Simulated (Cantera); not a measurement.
Input: 1 mol CH₄, 3.5 mol CO₂, 0.17 mol N₂, held at 10.0 Torr.

Equilibrium computed with Cantera from the NASA thermochemical tables; the gas is ideal and each condensed phase is pure. Candidate condensed phases: C, C₆H₆, C₇H₈, C₈H₁₈, H₂O; 136 gas species. Kinetics and transport are ignored. All values below are at 2198 K.

Base state: CO 0.490, H₂O 0.188, CO₂ 0.177, H₂ 0.0988, N₂ 0.0252, H 0.0152, OH 0.00402, O 0.000430 (mole fractions); condensed: gas only.

What changes in the equilibrium state with this change: CH₄ replaced by C₂H₂?


```
species    before     after
-------  --------  --------
CO          0.490     0.673
CO₂         0.177     0.145
H₂O         0.188    0.0754
H₂         0.0988    0.0662
H          0.0152    0.0124
N₂         0.0252    0.0253
O₂       0.000346  0.000123
OH        0.00402   0.00197
O        0.000430  0.000257
```
